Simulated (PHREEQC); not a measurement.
A made-up water analysis in mmol/kgw, 20 °C, pH 5.78, pe -1.5:

```tsv
constituent	mmol/kgw
Na	0.0406
K	0.000511
Ca	0.0215
Mg	0.00834
Cl	0.0373
S(6)	0.0208
Alkalinity (meq/kgw)	0.0221
B	1.36e-05
Sr	0.000342
N(-3)	0.000212
Ba	2.82e-05
Li	3.24e-05
Si	1.24e-05
```

Valence states are taken as typed.

The numbers come from PHREEQC with the ion-association model, phreeqc.dat.

```csv
quantity,before,after
CO2 (mol/kgw),9.37e-5,0.000190
HCO3- (mol/kgw),2.38e-5,2.53e-5
CaSO4 (mol/kgw),6.78e-8,6.77e-8
MgSO4 (mol/kgw),3.16e-8,3.16e-8
CaHCO3+ (mol/kgw),5.64e-9,6.00e-9
NaSO4- (mol/kgw),3.85e-9,3.85e-9
SI of Barite (BaSO4),-2.39,-2.39
SI of Quartz (SiO2),-3.85,-3.85
```

### Question
What was changed between the two runs?
(A) all concentrations times 2 at the same typed pH
(B) pH from 5.78 to 5.5 at the same alkalinity
(C) temperature from 20 to 55 °C at the same typed pH

### Answer
B, pH from 5.78 to 5.5 at the same alkalinity

This is a speciation only: nothing precipitates in the calculation.
